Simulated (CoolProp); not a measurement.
CHF3 (R23) at 298.15 K and 9.86 MPa flows at 0.7 m/s in a round tube of 50 mm bore and 1.5 µm roughness, fully developed (64/Re and Nu = 3.66 if laminar; Colebrook and Gnielinski if turbulent). Each further row changes one setting.

Values from CoolProp's reference Helmholtz-energy equation of state, Penoncello 2003.

```
case              Reynolds number  Darcy friction factor  pressure drop (Pa/m)  heat-transfer coefficient (W/(m² K))  mass flow (kg/h)
----------------  ---------------  ---------------------  --------------------  ------------------------------------  ----------------
as stated                  415000                 0.0140                  66.5                                  1600              4800
velocity 1.4 m/s           831000                 0.0126                   240                                  2910              9600
diameter 100 mm            831000                 0.0123                  29.3                                  1430             19200
```

Viscosity comes from a separate model (Shan 2000). Thermal conductivity comes from a separate model (Shan 2000).
